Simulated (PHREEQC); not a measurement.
PHREEQC input (ion-association model, phreeqc.dat):

```
SOLUTION 1
  temp 25
  units mmol/kgw
  pH 7 charge
  S(-2) 17
  Na 40
END
```

Output (species under 1e-08 mol/kgw left out):

```
Initial solution 1.

-----------------------------Solution composition------------------------------

	Elements           Molality       Moles

	Na                4.000e-02   4.000e-02
	S(-2)             1.700e-02   1.700e-02

----------------------------Description of solution----------------------------

                                       pH  =  12.186      Charge balance
                                       pe  =   4.000
    Specific Conductance (µS/cm,  25°C)  = 6111
                        Density (g/cm³)  =   0.99869
                               Volume (L)  =   1.00311
                        Activity of water  =   0.999
                 Ionic strength (mol/kgw)  =   4.409e-02
                       Mass of water (kg)  =   1.000e+00
                 Total alkalinity (eq/kg)  =   4.000e-02
                       Temperature (°C)  =  25.00
                  Electrical balance (eq)  =  -1.982e-11
 Percent error, 100*(Cat-|An|)/(Cat+|An|)  =  -0.00
                               Iterations  =   8
                                  Total H  = 1.110443e+02
                                  Total O  = 5.552513e+01

----------------------------Distribution of species----------------------------

                                               Log       Log       Log    mole V
   Species          Molality    Activity  Molality  Activity     Gamma  cm³/mol

   OH-             1.892e-02   1.551e-02    -1.723    -1.809    -0.086     -3.89
   H2O             5.551e+01   9.987e-01     1.744    -0.001     0.000     18.07
Na            4.000e-02
   Na+             4.000e-02   3.327e-02    -1.398    -1.478    -0.080     -1.23
S(-2)         1.700e-02
   HS-             1.291e-02   1.059e-02    -1.889    -1.975    -0.086     20.77
   S-2             4.085e-03   1.962e-03    -2.389    -2.707    -0.319     (0)
   H2S             5.974e-08   6.035e-08    -7.224    -7.219     0.004     37.16

------------------------------Saturation indices-------------------------------

  Phase               SI** log IAP   log K(298 K,   1 atm)

  H2(g)           -32.42    -35.52   -3.10  H2
  H2O(g)           -1.50     -0.00    1.50  H2O
  H2S(g)           -6.17    -14.16   -7.99  H2S
  O2(g)           -18.45    -21.34   -2.89  O2
  Sulfur           20.27     25.15    4.88  S

**For a gas, SI = log10(fugacity). Fugacity = pressure * phi / 1 atm.
  For ideal gases, phi = 1.
```

Precipitation was switched off in this run. Complexes and solids missing from the database can't appear. With this much S-2 the pH rests on the database's HS-/S-2 constant; if that pK is higher, the solution is more alkaline. The database's pK near 12.9 for HS-/S-2 is now thought far too low, so its S-2 is overstated. Rows of some solids may be left out of the saturation table. The pe isn't typed and stays at its default of 4, so the indices of metals, sulfur and redox gases mean little.
